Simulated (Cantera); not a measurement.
Input: 1 mol Al2O3, a varied amount of H2, 1.9 mol H2O, at 0.210 Torr.

Equilibrium computed with Cantera from the NASA thermochemical tables; the gas is ideal and each condensed phase is pure. Candidate condensed phases: Al, Al2O3, H2O; 19 gas species. The numbers say what is thermodynamically allowed, not how fast it happens.

Stable condensed phases, one row left out:

```
T in K \ n(H2) in mol
           87  390  690 1000 1300 1600 1900 2200
   2173     A    B    B    B    B    B    B    B
   1873     A    A    A    A    A    A    A    A
   1723     A    A    A    A    A    A    A    A
   1573     A    A    A    A    A    A    A    A
   1423     A    A    A    A    A    A    A    A
   1273     A    A    A    A    A    A    A    A
   1123     A    A    A    A    A    A    A    A
    973     A    A    A    A    A    A    A    A
    823     A    A    A    A    A    A    A    A
```

A: Al2O3; B: gas only.

**Question.** Give the row for 2023 K.

**Answer.** 87: Al2O3; 390: Al2O3; 690: Al2O3; 1000: Al2O3; 1300: Al2O3; 1600: gas only; 1900: gas only; 2200: gas only.
